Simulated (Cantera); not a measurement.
Cantera run:

```python
import numpy as np
import cantera as ct

gas_names = [...]  # 151 gases of nasa_gas.yaml made of C, H, N, O, Si
cond_names = """
    C(gr) C6H6(L) C7H8(L) C8H18(L),n-octa H2O(s) H2O(L) Si(cr) Si(L) SiC(b) SiO2(Lqz) SiO2(hqz) SiO2(L)
    Si2N2O(s) Si3N4(a)
""".split()


# ... load() reads the species with a 1 bar reference pressure and builds the phases ...
atoms = {
    'HMDSO': {'Si': 2, 'C': 6, 'H': 18, 'O': 1},
    'O3': {'O': 3},
    'N2': {'N': 2},
}
top_T = {'C(gr)': 4500, 'SiC(b)': 3050, 'Si2N2O(s)': 2100, 'Si3N4(a)': 2400}  # K; cautious upper limits of use, not melting points


# ... equilibrate(T, P, feed) seeds the gas with the atoms and calls Mixture.equilibrate('TP', solver="vcs", rtol=1e-11, max_steps=5000) ...
results = []
P = 8.1  # Pa
for T in [598, 673, 748, 823, 898, 973, 1048, 1123, 1198, 1273]:
    for m in [3, 6.9, 11, 15, 18, 22, 26]:
        feed = {'HMDSO': 1, 'O3': 1.8, 'N2': m}  # mol
        mix = equilibrate(T, P, feed)
        results.append((T, P, feed, dict(zip(mix.species_names, mix.species_moles))))

for T, P, feed, n in results:
    print(f"{T:7g} {feed['N2']:10.4g}  " + (" + ".join(c for c in cond_names if n.get(c, 0) > 1e-12) or "gas only"))
```

Result:

```
    598          3  C(gr) + SiO2(Lqz)
    598        6.9  C(gr) + SiO2(Lqz)
    598         11  C(gr) + SiO2(Lqz)
    598         15  C(gr) + SiO2(Lqz)
    598         18  C(gr) + SiO2(Lqz)
    598         22  C(gr) + SiO2(Lqz)
    598         26  C(gr) + SiO2(Lqz)
    673          3  C(gr) + SiO2(Lqz)
    673        6.9  C(gr) + SiO2(Lqz)
    673         11  C(gr) + SiO2(Lqz)
    673         15  C(gr) + SiO2(Lqz)
    673         18  C(gr) + SiO2(Lqz)
    673         22  C(gr) + SiO2(Lqz)
    673         26  C(gr) + SiO2(Lqz)
    748          3  C(gr) + SiO2(Lqz)
    748        6.9  C(gr) + SiO2(Lqz)
    748         11  C(gr) + SiO2(Lqz)
    748         15  C(gr) + SiO2(Lqz)
    748         18  C(gr) + SiO2(Lqz)
    748         22  C(gr) + SiO2(Lqz)
    748         26  C(gr) + SiO2(Lqz)
    823          3  C(gr) + SiO2(Lqz)
    823        6.9  C(gr) + SiO2(Lqz)
    823         11  C(gr) + SiO2(Lqz)
    823         15  C(gr) + SiO2(Lqz)
    823         18  C(gr) + SiO2(Lqz)
    823         22  C(gr) + SiO2(Lqz)
    823         26  C(gr) + SiO2(Lqz)
    898          3  C(gr) + SiO2(hqz)
    898        6.9  C(gr) + SiO2(hqz)
    898         11  C(gr) + SiO2(hqz)
    898         15  C(gr) + SiO2(hqz)
    898         18  C(gr) + SiO2(hqz)
    898         22  C(gr) + SiO2(hqz)
    898         26  C(gr) + SiO2(hqz)
    973          3  C(gr) + SiO2(hqz)
    973        6.9  C(gr) + SiO2(hqz)
    973         11  C(gr) + SiO2(hqz)
    973         15  C(gr) + SiO2(hqz) + Si2N2O(s)
    973         18  C(gr) + SiO2(hqz) + Si2N2O(s)
    973         22  C(gr) + SiO2(hqz) + Si2N2O(s)
    973         26  C(gr) + SiO2(hqz) + Si2N2O(s)
   1048          3  C(gr) + SiO2(hqz) + Si2N2O(s)
   1048        6.9  C(gr) + Si2N2O(s)
   1048         11  C(gr) + Si2N2O(s)
   1048         15  C(gr) + Si2N2O(s)
   1048         18  C(gr) + Si2N2O(s)
   1048         22  C(gr) + Si2N2O(s)
   1048         26  C(gr) + Si2N2O(s)
   1123          3  C(gr) + Si2N2O(s)
   1123        6.9  C(gr) + Si2N2O(s)
   1123         11  C(gr) + Si2N2O(s)
   1123         15  C(gr) + Si2N2O(s)
   1123         18  C(gr) + Si2N2O(s)
   1123         22  C(gr) + Si2N2O(s)
   1123         26  C(gr) + Si2N2O(s)
   1198          3  C(gr) + Si2N2O(s)
   1198        6.9  C(gr) + Si2N2O(s)
   1198         11  C(gr) + Si2N2O(s)
   1198         15  C(gr) + Si2N2O(s)
   1198         18  C(gr) + Si2N2O(s)
   1198         22  C(gr) + Si2N2O(s)
   1198         26  C(gr) + Si2N2O(s)
   1273          3  C(gr) + Si2N2O(s)
   1273        6.9  C(gr) + Si2N2O(s)
   1273         11  C(gr) + Si2N2O(s)
   1273         15  C(gr) + Si2N2O(s)
   1273         18  C(gr) + Si2N2O(s)
   1273         22  C(gr) + Si2N2O(s)
   1273         26  C(gr) + Si2N2O(s)
```

Method: chemical equilibrium by Gibbs-energy minimisation in Cantera with the NASA 1993 tables (ideal gas, pure condensed phases). The feed counts by its element totals alone. N2 is the only nitrogen source here; it is nearly inert below about 1500 K, so the nitride shown seldom forms there in practice. Mutual solubility and eutectic melting of coexisting phases are not modelled.
